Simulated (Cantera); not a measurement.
A closed system holds: 1 mol CH3OH, 0.22 mol NH3, held at 19.0 bar.

Equilibrium computed with Cantera from the NASA thermochemical tables; the gas is ideal and each condensed phase is pure. Candidate condensed phases: C, C6H6, C7H8, C8H18, H2O; 136 gas species. Rates play no part.

Problem. Which condensed phases are stable at each of these points (T (K)): 1125, 1275, 1425, 1575, 1725, 1875, 2025?

Solution. 
| T (K) | condensed phases | C condensed (%) |
|---|---|---|
| 1125 | C(graphite) | 4.5 |
| 1275 | gas only | 0.0 |
| 1425 | gas only | 0.0 |
| 1575 | gas only | 0.0 |
| 1725 | gas only | 0.0 |
| 1875 | gas only | 0.0 |
| 2025 | gas only | 0.0 |

At 1125 K the condensed part is C(graphite). From 1275 K to 2025 K nothing is condensed.
